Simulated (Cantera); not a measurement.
Predominance diagram of Zr at 700 K against the partial pressures of O2 and N2 (log10, bar). Cantera with NASA thermochemical tables; ideal gases at 1 bar, condensed phases pure. Candidates: Zr(α), ZrN(s), ZrO2(monoclinic). Only these pure phases compete in this equilibrium. ZrN: taken at fixed stoichiometry.

```
log p(N2) \ log p(O2)
        columns: -60, -57.1, -54.2, -51.3, -48.4, -45.5, -42.6, -39.7, -36.8, -33.9, -31, -28, -25.1, -22.2, -19.3, -16.4, -13.5, -10.6, -7.7, -4.8, -1.9, 1
      0  A A A A B B B B B B B B B B B B B B B B B B
   -2.5  A A A A B B B B B B B B B B B B B B B B B B
   -5.1  A A A B B B B B B B B B B B B B B B B B B B
   -7.6  A A A B B B B B B B B B B B B B B B B B B B
  -10.2  A A B B B B B B B B B B B B B B B B B B B B
  -12.7  A A B B B B B B B B B B B B B B B B B B B B
  -15.3  A B B B B B B B B B B B B B B B B B B B B B
  -17.8  A B B B B B B B B B B B B B B B B B B B B B
  -20.4  A B B B B B B B B B B B B B B B B B B B B B
  -22.9  B B B B B B B B B B B B B B B B B B B B B B
  -25.5  B B B B B B B B B B B B B B B B B B B B B B
    -28  B B B B B B B B B B B B B B B B B B B B B B
```

A: ZrN(s); B: ZrO2(monoclinic).
